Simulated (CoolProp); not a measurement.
The fluid at 360.61 K and 0.538 MPa is compressed adiabatically to 0.999 MPa with isentropic efficiency 0.8. The same conditions are run with several fluids, on thermodynamics alone (safety and materials aside).

Values from CoolProp's reference Helmholtz-energy equation of state of each fluid (C2F6 (R116): Lemmon 2006; R124: de Vries 1995; CF3OCH3 (HFE-143m): Akasaka 2012; R1123: Akasaka 2020; R404A: Lemmon 2003). Blends and air are pseudo-pure fits.

| fluid | work (kJ/kg) | final temperature (K) | final density (kg/m³) |
|---|---|---|---|
| C2F6 (R116) | 16.6 | 381.4 | 45.4 |
| R124 | 15.8 | 384.2 | 48.2 |
| CF3OCH3 (HFE-143m) | 21.8 | 385.7 | 34.6 |
| R1123 | 28.2 | 392.3 | 26.3 |
| R404A | 23.1 | 386.9 | 32.5 |
